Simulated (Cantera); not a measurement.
Input (Python, Cantera) and output of one run.

```python
import numpy as np
import cantera as ct

gas_names = """
    C CF CF2 CF3 CF4 CH CHF3 CH2 CH2F2 CH3 CH3F CH4 C2 C2F2 C2F4 C2H C2HF C2H2,acetylene C2H2,vinylidene
    C2H3,vinyl C2H4 C2H5 C2H6 C3 C3H3,propargyl C3H4,allene C3H4,propyne C3H4,cyclo- C3H5,allyl
    C3H6,propylene C3H6,cyclo- C3H7,n-propyl C3H7,i-propyl C3H8 C4 C4H2 C4H4,1,3-cyclo- C4H6,butadiene
    C4H6,2-butyne C4H6,cyclo- C4H8,1-butene C4H8,cis2-buten C4H8,tr2-butene C4H8,isobutene C4H8,cyclo-
    C4H9,n-butyl C4H9,i-butyl C4H9,s-butyl C4H9,t-butyl C4H10,isobutane C4H10,n-butane C5 C5H6,1,3cyclo-
    C5H8,cyclo- C5H10,1-pentene C5H10,cyclo- C5H11,pentyl C5H11,t-pentyl C5H12,n-pentane C5H12,i-pentane
    CH3C(CH3)2CH3 C6H2 C6H5,phenyl C6H6 C6H10,cyclo- C6H12,1-hexene C6H12,cyclo- C6H13,n-hexyl
    C7H7,benzyl C7H8 C7H14,1-heptene C7H15,n-heptyl C7H16,n-heptane C8H8,styrene C8H10,ethylbenz
    C8H16,1-octene C8H17,n-octyl C8H18,isooctane C8H18,n-octane C9H19,n-nonyl C10H8,naphthale
    C10H21,n-decyl C12H9,o-bipheny C12H10,bipheny F F2 H HF H2 H2F2 H3F3 H4F4 H5F5 H6F6 H7F7
""".split()
cond_names = """
    C(gr) C6H6(L) C7H8(L) C8H18(L),n-octa
""".split()


def load(file, names, dense=False):
    # The tables refer to 1 bar. Condensed volumes are neglected.
    table = {s.name: s for s in ct.Species.list_from_file(file)}
    out = []
    for n in names:
        d = dict(table[n].input_data)
        d["thermo"] = dict(d["thermo"], **{"reference-pressure": 1e5})
        if dense:
            d["equation-of-state"] = {"model": "constant-volume", "density": "1e6 g/cm^3"}
        out.append(ct.Species.from_dict(d))
    return out


gas = ct.Solution(thermo="ideal-gas", species=load("nasa_gas.yaml", gas_names))
cond = {s.name: ct.Solution(thermo="fixed-stoichiometry", species=[s], name=s.name)
        for s in load("nasa_condensed.yaml", cond_names, dense=True)}
atoms = {
    'CF4': {'C': 1, 'F': 4},
    'H2': {'H': 2},
}
top_T = {'C(gr)': 4500}  # K; cautious upper limits of use, not melting points


def equilibrate(T, P, feed):
    n = {}
    for name, mol in feed.items():
        for a, k in atoms[name].items():
            n[a] = n.get(a, 0.0) + k * mol
    gas.TPX = T, P, n
    mass = sum(n.values()) * gas.mean_molecular_weight
    gas.equilibrate("TP")
    valid = [c for c in cond.values() if c.min_temp <= T <= top_T.get(c.name, c.max_temp)]
    mix = ct.Mixture([(gas, mass / gas.mean_molecular_weight)] + [(c, 0.0) for c in valid])
    mix.T, mix.P = T, P
    mix.equilibrate("TP", solver="vcs", rtol=1e-11, max_steps=5000)
    return mix


results = []
T = 1398.15  # K
P = 9.3  # Pa
for m in [0.85, 2.6, 4.3, 6.1, 7.8, 9.5, 11, 13, 15, 16]:
    feed = {'CF4': 1, 'H2': m}  # mol
    mix = equilibrate(T, P, feed)
    results.append((T, P, feed, dict(zip(mix.species_names, mix.species_moles))))
    x = sorted(zip(gas.X, gas.species_names), reverse=True)
    print(f"T = {T:g} K  P = {P:g} Pa  n(H2) = {m:g} mol  gas = {mix.phase_moles(0):.4g} mol")
    print("   x: " + "  ".join(f"{s} {v:.3e}" for v, s in x if v > 0.001))
    print("   condensed (mol): " + ("  ".join(f"{mix.phase(i).name} {mix.phase_moles(i):.4g}"
          for i in range(1, mix.n_phases) if mix.phase_moles(i) > 1e-12) or "none"))
```

It prints:

```
T = 1398.15 K  P = 9.3 Pa  n(H2) = 0.85 mol  gas = 2.276 mol
   x: HF 7.470e-01  CF4 2.523e-01
   condensed (mol): C(gr) 0.4246
T = 1398.15 K  P = 9.3 Pa  n(H2) = 2.6 mol  gas = 4.6 mol
   x: HF 8.695e-01  H2 1.303e-01
   condensed (mol): C(gr) 1
T = 1398.15 K  P = 9.3 Pa  n(H2) = 4.3 mol  gas = 6.301 mol
   x: HF 6.348e-01  H2 3.649e-01
   condensed (mol): C(gr) 1
T = 1398.15 K  P = 9.3 Pa  n(H2) = 6.1 mol  gas = 8.101 mol
   x: H2 5.059e-01  HF 4.937e-01
   condensed (mol): C(gr) 1
T = 1398.15 K  P = 9.3 Pa  n(H2) = 7.8 mol  gas = 9.802 mol
   x: H2 5.915e-01  HF 4.081e-01
   condensed (mol): C(gr) 1
T = 1398.15 K  P = 9.3 Pa  n(H2) = 9.5 mol  gas = 11.5 mol
   x: H2 6.518e-01  HF 3.478e-01
   condensed (mol): C(gr) 1
T = 1398.15 K  P = 9.3 Pa  n(H2) = 11 mol  gas = 13 mol
   x: H2 6.920e-01  HF 3.076e-01
   condensed (mol): C(gr) 1
T = 1398.15 K  P = 9.3 Pa  n(H2) = 13 mol  gas = 15 mol
   x: H2 7.330e-01  HF 2.666e-01
   condensed (mol): C(gr) 0.9999
T = 1398.15 K  P = 9.3 Pa  n(H2) = 15 mol  gas = 17 mol
   x: H2 7.643e-01  HF 2.352e-01
   condensed (mol): C(gr) 0.9999
T = 1398.15 K  P = 9.3 Pa  n(H2) = 16 mol  gas = 18 mol
   x: H2 7.774e-01  HF 2.222e-01
   condensed (mol): C(gr) 0.9999
```

Method: chemical equilibrium by Gibbs-energy minimisation in Cantera with the NASA 1993 tables (ideal gas, pure condensed phases). Gases not in the tables: C2F6 and larger saturated fluorocarbons.
